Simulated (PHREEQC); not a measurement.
**Acid mine or pickling water: an equilibrium model**

A made-up water analysis in mg/kgw, 20 °C, pH 4.08, pe 11.2:

| constituent | mg/kgw |
|---|---|
| Na | 317 |
| K | 19.3 |
| Ca | 63.7 |
| Mg | 37.1 |
| Cl | 57.4 |
| S(6) as SO4 | 1360 |
| Fe(3) | 222 |
| Pb | 28.8 |
| Zn | 1.78 |
| O(0) (dissolved oxygen) | 1.13 |
| Cu(2) | 0.863 |

Valence states are taken as typed.

All values are PHREEQC results (ion-association model, phreeqc.dat), not measurements.

Question: Give the saturation index SI = log(IAP/K) of Goethite (FeOOH), Fe(OH)3(a) (Fe(OH)3), Jarosite-K (KFe3(SO4)2(OH)6), Pb(OH)2 (Pb(OH)2), Anglesite (PbSO4), Gypsum (CaSO4:2H2O), Hematite (Fe2O3), before anything precipitates. Which could form?

Answer: Goethite +7.91; Fe(OH)3(a) +2.20; Jarosite-K +9.97; Pb(OH)2 -4.77; Anglesite +0.98; Gypsum -0.93; Hematite +17.80. Supersaturated: Goethite, Fe(OH)3(a), Jarosite-K, Anglesite, Hematite. (pH 4.08.)
